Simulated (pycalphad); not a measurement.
Phase fields of Al-W as a text map

Source of the numbers: pycalphad with the COST 507 light-alloy database (1999); pressure 1 atm. No gas phase is included, though pure Al would boil below 2777 °C. These are 1990s assessments: newer ones move some temperatures and phases. Kinetics are ignored, which matters at the lower temperatures.

Columns run from 0.2 at.% W, then 2 to 98 at.% in steps of 2, to 99.8 at.%; rows are temperatures in °C.

```
 2777 aaaaaaaaaaaaaaaaaaaaaaabbbbbbbbbbbbbbbbbbbbbbbbbccc
 2692 aaaaaaaaaaaaaaaaaaaaabbbbbbbbbbbbbbbbbbbbbbbbbbbccc
 2607 aaaaaaaaaaaaaaaaaaaabbbbbbbbbbbbbbbbbbbbbbbbbbbbccc
 2522 aaaaaaaaaaaaaaaaaaabbbbbbbbbbbbbbbbbbbbbbbbbbbbbccc
 2437 aaaaaaaaaaaaaaaaaabbbbbbbbbbbbbbbbbbbbbbbbbbbbbbccc
 2352 aaaaaaaaaaaaaaaaaabbbbbbbbbbbbbbbbbbbbbbbbbbbbbbccc
 2267 aaaaaaaaaaaaaaaaabbbbbbbbbbbbbbbbbbbbbbbbbbbbbbbccc
 2182 aaaaaaaaaaaaaaaabbbbbbbbbbbbbbbbbbbbbbbbbbbbbbbcccc
 2097 aaaaaaaaaaaaaaabbbbbbbbbbbbbbbbbbbbbbbbbbbbbbbbcccc
 2012 aaaaaaaaaaaaaaabbbbbbbbbbbbbbbbbbbbbbbbbbbbbbbbcccc
 1927 aaaaaaaaaaaaaabbbbbbbbbbbbbbbbbbbbbbbbbbbbbbbbbcccc
 1842 aaaaaaaaaaaaaabbbbbbbbbbbbbbbbbbbbbbbbbbbbbbbbccccc
 1757 aaaaaaaaaaaaabbbbbbbbbbbbbbbbbbbbbbbbbbbbbbbbbccccc
 1672 aaaaaaaaaaaaabbbbbbbbbbbbbbbbbbbbbbbbbbbbbbbbbccccc
 1587 aaaaaaaaaaaadddddeeeeeeeeeeeeeeeeeeeeeeeeeeeecccccc
 1502 aaaaaaaaaaaddddddeeeeeeeeeeeeeeeeeeeeeeeeeeeecccccc
 1417 aaaaaaaaaafffff?geeeeeeeeeeeeeeeeeeeeeeeeeeeccccccc
 1332 aaaaaaahhhhhiii?geeeeeeeeeeeeeeeeeeeeeeeeeecccccccc
 1247 aaajjjjjjj?kkkkkkkkkkkkkkkkkkkkkkkkkkkkkkkkcccccccc
 1162 aajjjjjjjj?kkkkkkkkkkkkkkkkkkkkkkkkkkkkkkkkkccccccc
 1077 ajjjjjjjjj?kkkkkkkkkkkkkkkkkkkkkkkkkkkkkkkkkccccccc
  992 ajjjjjjjjj?kkkkkkkkkkkkkkkkkkkkkkkkkkkkkkkkkkcccccc
  907 ajjjjjjjjj?kkkkkkkkkkkkkkkkkkkkkkkkkkkkkkkkkkkccccc
  822 lllllllllm?kkkkkkkkkkkkkkkkkkkkkkkkkkkkkkkkkkkccccc
  737 lllllllllm?kkkkkkkkkkkkkkkkkkkkkkkkkkkkkkkkkkkkcccc
  652 nnnnooooom?kkkkkkkkkkkkkkkkkkkkkkkkkkkkkkkkkkkkcccc
  567 nnnnooooom?kkkkkkkkkkkkkkkkkkkkkkkkkkkkkkkkkkkkkccc
  482 nnnnooooom?kkkkkkkkkkkkkkkkkkkkkkkkkkkkkkkkkkkkkccc
  397 nnnnooooom?kkkkkkkkkkkkkkkkkkkkkkkkkkkkkkkkkkkkkccc
  312 nnnnooooom?kkkkkkkkkkkkkkkkkkkkkkkkkkkkkkkkkkkkkkcc
  227 nnnnooooom?kkkkkkkkkkkkkkkkkkkkkkkkkkkkkkkkkkkkkkcc
```

Key: a = liquid; b = bcc + liquid; c = bcc; d = AL2W + liquid; e = AL2W + bcc; f = AL7W3 + liquid; g = AL2W + AL7W3; h = AL77W23 + liquid; i = AL77W23 + AL7W3; j = AL4W + liquid; k = AL4W + bcc; l = AL5W + liquid; m = AL4W + AL5W; n = AL12W + fcc; o = AL12W + AL5W.

Database names, with the compositions (at.%) that they take in these runs: AL2W: Al 67 W 33; AL7W3: Al 70 W 30; AL77W23: Al 77 W 23; AL4W: Al 80 W 20; AL5W: Al 83 W 17; AL12W: Al 92 W 8.
